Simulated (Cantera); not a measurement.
A closed system holds: 1 mol Ti(NMe2)4, 0.11 mol O2, held at 1250 °C and 100 Torr.

Cantera equilibrium calculation (NASA polynomials, part measured and part estimated; ideal gas, pure solids and liquids). Candidate condensed phases: C, C6H6, C7H8, C8H18, H2O, Ti, TiC, TiN, TiO, TiO2, Ti2O3, Ti3O5, Ti4O7; 139 gas species. The feed counts by its element totals alone. TiN: taken at fixed stoichiometry. Kinetics and transport are ignored.

Base state: H2 0.874, N2 0.109, CO 0.0160, HCN 0.000383, CH4 0.000235, H 5.92e-5, C2H2 (acetylene) 1.03e-5 (mole fractions); condensed: C(graphite) + TiN(s).

### Question
What changes in the equilibrium state with this change: pressure from 100 Torr to 1.35 Torr?

### Answer
```csv
species,before,after
H2,0.874,0.843
N2,0.109,0.140
CO,0.0160,0.0155
CH4,0.000235,2.95e-6
H,5.92e-5,0.000500
HCN,0.000383,0.000427
"C(graphite), mol",7.77,6.77
"TiN(s), mol",1.00,0
"TiC(s), mol",0,1.00
```
TiC: taken at fixed stoichiometry.
